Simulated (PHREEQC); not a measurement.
PHREEQC input (ion-association model, wateq4f.dat):

```
SOLUTION_SPECIES
  PO4-3 + 3H+ = H3PO4  # constants of phreeqc.dat
    -log_k 21.721
    -delta_h -10.1 kJ
SOLUTION 1
  temp 20
  units mol/kgw
  pH 7 charge
  P 0.208
  K 0.402
  Cl 0.062
END
```

Output (species under 1e-08 mol/kgw left out):

```
Initial solution 1.

-----------------------------Solution composition------------------------------

	Elements           Molality       Moles

	Cl                6.200e-02   6.200e-02
	K                 4.020e-01   4.020e-01
	P                 2.080e-01   2.080e-01

----------------------------Description of solution----------------------------

                                       pH  =   6.894      Charge balance
                                       pe  =   4.000
                        Activity of water  =   0.989
                 Ionic strength (mol/kgw)  =   4.992e-01
                       Mass of water (kg)  =   1.000e+00
                 Total alkalinity (eq/kg)  =   1.320e-01
                       Temperature (°C)  =  20.00
                  Electrical balance (eq)  =   8.062e-13
 Percent error, 100*(Cat-|An|)/(Cat+|An|)  =   0.00
                               Iterations  =   8
                                  Total H  = 1.112964e+02
                                  Total O  = 5.633822e+01

----------------------------Distribution of species----------------------------

                                               Log       Log       Log    mole V
   Species          Molality    Activity  Molality  Activity     Gamma  cm³/mol

   H+              1.667e-07   1.276e-07    -6.778    -6.894    -0.116      0.00
   OH-             8.287e-08   5.260e-08    -7.082    -7.279    -0.197     (0)
   H2O             5.551e+01   9.889e-01     1.744    -0.005     0.000     18.05
Cl            6.200e-02
   Cl-             6.200e-02   4.004e-02    -1.208    -1.398    -0.190     (0)
K             4.020e-01
   K+              3.846e-01   2.484e-01    -0.415    -0.605    -0.190     (0)
   KHPO4-          1.740e-02   1.207e-02    -1.759    -1.918    -0.159     (0)
P             2.080e-01
   HPO4-2          1.146e-01   2.493e-02    -0.941    -1.603    -0.662     (0)
   H2PO4-          7.600e-02   5.273e-02    -1.119    -1.278    -0.159     (0)
   KHPO4-          1.740e-02   1.207e-02    -1.759    -1.918    -0.159     (0)
   PO4-3           2.461e-06   7.955e-08    -5.609    -7.099    -1.491     (0)
   H3PO4           8.312e-07   9.325e-07    -6.080    -6.030     0.050     (0)

------------------------------Saturation indices-------------------------------

  Phase               SI** log IAP   log K(293 K,   1 atm)

  H2(g)           -21.79    -24.92   -3.13  H2
  H2O(g)           -1.65     -0.00    1.64  H2O
  O2(g)           -41.34    -44.20   -2.85  O2

**For a gas, SI = log10(fugacity). Fugacity = pressure * phi / 1 atm.
  For ideal gases, phi = 1.
```

Precipitation was switched off in this run. Species that the database lacks are ignored. H3PO4, which wateq4f.dat lacks, is added to it with the constant of phreeqc.dat. Rows of some solids may be left out of the saturation table. The pe isn't typed and stays at its default of 4, so the indices of metals, sulfur and redox gases mean little.
